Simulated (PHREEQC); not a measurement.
PHREEQC input (ion-association model, wateq4f.dat):

```
SOLUTION_MASTER_SPECIES
  Tma  Tma+  0  Tma  74.145  # tetramethylammonium, taken as a free cation
SOLUTION_SPECIES
  Tma+ = Tma+
    -log_k 0
    -gamma 4.0 0
  PO4-3 + 3H+ = H3PO4  # constants of phreeqc.dat
    -log_k 21.721
    -delta_h -10.1 kJ
SOLUTION 1
  temp 55
  units mol/kgw
  pH 7 charge
  Tma 0.0395
  Si 4.1e-05
  Na 8.2e-05
  P 0.06
  K 0.18
END
```

Output:

```
Initial solution 1.

-----------------------------Solution composition------------------------------

	Elements           Molality       Moles

	K                 1.800e-01   1.800e-01
	Na                8.200e-05   8.200e-05
	P                 6.000e-02   6.000e-02
	Si                4.100e-05   4.100e-05
	Tma               3.950e-02   3.950e-02

----------------------------Description of solution----------------------------

                                       pH  =  11.718      Charge balance
                                       pe  =   4.000
                        Activity of water  =   0.994
                 Ionic strength (mol/kgw)  =   3.624e-01
                       Mass of water (kg)  =   1.000e+00
                 Total alkalinity (eq/kg)  =   1.596e-01
                       Temperature (°C)  =  55.00
                  Electrical balance (eq)  =  -1.803e-13
 Percent error, 100*(Cat-|An|)/(Cat+|An|)  =  -0.00
                               Iterations  =  12
                                  Total H  = 1.110869e+02
                                  Total O  = 5.580331e+01

----------------------------Distribution of species----------------------------

                                               Log       Log       Log    mole V
   Species          Molality    Activity  Molality  Activity     Gamma  cm³/mol

   OH-             5.693e-02   3.668e-02    -1.245    -1.436    -0.191     (0)
   H+              2.502e-12   1.916e-12   -11.602   -11.718    -0.116      0.00
   H2O             5.551e+01   9.943e-01     1.744    -0.002     0.000     18.28
H(0)          3.645e-35
   H2              1.823e-35   1.981e-35   -34.739   -34.703     0.036     (0)
K             1.800e-01
   K+              1.788e-01   1.166e-01    -0.748    -0.933    -0.186     (0)
   KHPO4-          1.185e-03   8.276e-04    -2.926    -3.082    -0.156     (0)
Na            8.200e-05
   Na+             8.142e-05   5.722e-05    -4.089    -4.242    -0.153     (0)
   NaHPO4-         5.814e-07   4.060e-07    -6.235    -6.391    -0.156     (0)
O(0)          1.209e-14
   O2              6.047e-15   6.574e-15   -14.218   -14.182     0.036     (0)
P             6.000e-02
   PO4-3           4.260e-02   1.476e-03    -1.371    -2.831    -1.460     (0)
   HPO4-2          1.622e-02   3.638e-03    -1.790    -2.439    -0.649     (0)
   KHPO4-          1.185e-03   8.276e-04    -2.926    -3.082    -0.156     (0)
   NaHPO4-         5.814e-07   4.060e-07    -6.235    -6.391    -0.156     (0)
   H2PO4-          1.380e-07   9.638e-08    -6.860    -7.016    -0.156     (0)
   H3PO4           3.461e-17   3.763e-17   -16.461   -16.425     0.036     (0)
Si            4.100e-05
   H3SiO4-         2.716e-05   1.793e-05    -4.566    -4.746    -0.180     (0)
   H2SiO4-2        1.375e-05   3.269e-06    -4.862    -5.486    -0.624     (0)
   H4SiO4          9.005e-08   9.789e-08    -7.046    -7.009     0.036     (0)
Tma           3.950e-02
   Tma+            3.950e-02   2.608e-02    -1.403    -1.584    -0.180     (0)

------------------------------Saturation indices-------------------------------

  Phase               SI** log IAP   log K(328 K,   1 atm)

  Chalcedony       -3.77     -7.00   -3.23  SiO2
  Cristobalite     -3.79     -7.00   -3.22  SiO2
  H2(g)           -31.44    -34.70   -3.27  H2
  H2O(g)           -0.81     -0.00    0.80  H2O
  O2(g)           -11.13    -14.18   -3.05  O2
  Quartz           -3.43     -7.00   -3.58  SiO2
  Silicagel        -4.28     -7.00   -2.72  SiO2
  SiO2(a)          -4.52     -7.00   -2.49  SiO2

**For a gas, SI = log10(fugacity). Fugacity = pressure * phi / 1 atm.
  For ideal gases, phi = 1.
```

This is a speciation only: nothing precipitates in the calculation. Species that the database lacks are ignored. (CH3)4N+ isn't in the database: it is added as a free cation with an ion size of 4 Å. H3PO4, which wateq4f.dat lacks, is added to it with the constant of phreeqc.dat. Away from 25 °C the constants follow the database's enthalpies or fits; those with neither stay at their 25 °C values. Rows of some solids may be left out of the saturation table. The pe isn't typed and stays at its default of 4, so the indices of metals, sulfur and redox gases mean little. Solids whose constants lack an enthalpy keep their 25 °C log K in the table.
